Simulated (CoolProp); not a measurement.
The fluid at 365.06 K and 7.67 MPa flows at 0.24 m/s in a round tube of 20 mm bore and 15 µm roughness, fully developed (64/Re and Nu = 3.66 if laminar; Colebrook and Gnielinski if turbulent). The same conditions are run with several fluids, on thermodynamics alone (safety and materials aside).

Values from CoolProp's reference Helmholtz-energy equation of state of each fluid (R124: de Vries 1995; R1234ze(E): Thol 2016; n-octane: Beckmüller 2019; R123: Younglove 1994; p-xylene: Zhou 2012).

```json
[
 {"fluid": "R124", "Reynolds number": "40100", "Darcy friction factor": "0.0241", "pressure drop (Pa/m)": "40.2", "heat-transfer coefficient (W/(m² K))": "576", "mass flow (kg/h)": "314"},
 {"fluid": "R1234ze(E)", "Reynolds number": "44900", "Darcy friction factor": "0.0237", "pressure drop (Pa/m)": "33.0", "heat-transfer coefficient (W/(m² K))": "641", "mass flow (kg/h)": "262"},
 {"fluid": "n-octane", "Reynolds number": "10900", "Darcy friction factor": "0.0314", "pressure drop (Pa/m)": "29.5", "heat-transfer coefficient (W/(m² K))": "466", "mass flow (kg/h)": "177"},
 {"fluid": "R123", "Reynolds number": "26800", "Darcy friction factor": "0.0259", "pressure drop (Pa/m)": "49.1", "heat-transfer coefficient (W/(m² K))": "508", "mass flow (kg/h)": "357"},
 {"fluid": "p-xylene", "Reynolds number": "11600", "Darcy friction factor": "0.0309", "pressure drop (Pa/m)": "35.9", "heat-transfer coefficient (W/(m² K))": "484", "mass flow (kg/h)": "219"}
]
```

Transport values come from each fluid's own correlations; those of R124, R1234ze(E) are estimates that may be off by 10 % or more.
